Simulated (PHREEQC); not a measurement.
Part of a PHREEQC output (ion-association model, phreeqc.dat) (species under 1e-09 mol/kgw left out):

```
Initial solution 1.

-----------------------------Solution composition------------------------------

	Elements           Molality       Moles

	F                 5.919e-02   5.919e-02
	K                 1.900e-04   1.900e-04
	S(6)              5.100e-02   5.100e-02

----------------------------Description of solution----------------------------

                                       pH  =   1.290      Charge balance
                                       pe  =   4.000
    Specific Conductance (µS/cm,  46°C)  = 32176
                        Density (g/cm³)  =   0.99331
                               Volume (L)  =   1.01297
                        Activity of water  =   0.997
                 Ionic strength (mol/kgw)  =   7.166e-02
                       Mass of water (kg)  =   1.000e+00
                 Total alkalinity (eq/kg)  =  -1.610e-01
                       Temperature (°C)  =  46.00
                  Electrical balance (eq)  =   2.391e-13
 Percent error, 100*(Cat-|An|)/(Cat+|An|)  =   0.00
                               Iterations  =   9
                                  Total H  = 1.111734e+02
                                  Total O  = 5.571022e+01

----------------------------Distribution of species----------------------------

                                               Log       Log       Log    mole V
   Species          Molality    Activity  Molality  Activity     Gamma  cm³/mol

   H+              6.156e-02   5.134e-02    -1.211    -1.290    -0.079      0.00
   H2O             5.551e+01   9.971e-01     1.744    -0.001     0.000     18.20
F             5.919e-02
   HF              5.819e-02   5.916e-02    -1.235    -1.228     0.007     13.23
   F-              6.652e-04   5.184e-04    -3.177    -3.285    -0.108     -1.16
   HF2-            1.659e-04   1.316e-04    -3.780    -3.881    -0.101     22.86
K             1.900e-04
   K+              1.830e-04   1.429e-04    -3.738    -3.845    -0.107      9.73
   KSO4-           7.028e-06   5.635e-06    -5.153    -5.249    -0.096     34.61
S(6)          5.100e-02
   HSO4-           4.108e-02   3.258e-02    -1.386    -1.487    -0.101     41.44
   SO4-2           9.917e-03   3.984e-03    -2.004    -2.400    -0.396     17.08
   KSO4-           7.028e-06   5.635e-06    -5.153    -5.249    -0.096     34.61

------------------------------Saturation indices-------------------------------

  Phase               SI** log IAP   log K(319 K,   1 atm)

  H2(g)           -10.68    -13.81   -3.13  H2
  H2O(g)           -1.00     -0.00    1.00  H2O
  O2(g)           -55.41    -58.42   -3.01  O2

**For a gas, SI = log10(fugacity). Fugacity = pressure * phi / 1 atm.
  For ideal gases, phi = 1.
```

Question: What share of the S does its main species hold, and what mean charge does dissolved S carry?

Answer: HSO4- holds 81 % of the S; over all its species the charge per S is -1.19.

No solid was allowed to form. Constants without temperature data keep their 25 °C values here. Rows of some solids may be left out of the saturation table. The pe isn't typed and stays at its default of 4, so the indices of metals, sulfur and redox gases mean little. Solids whose constants lack an enthalpy keep their 25 °C log K in the table.
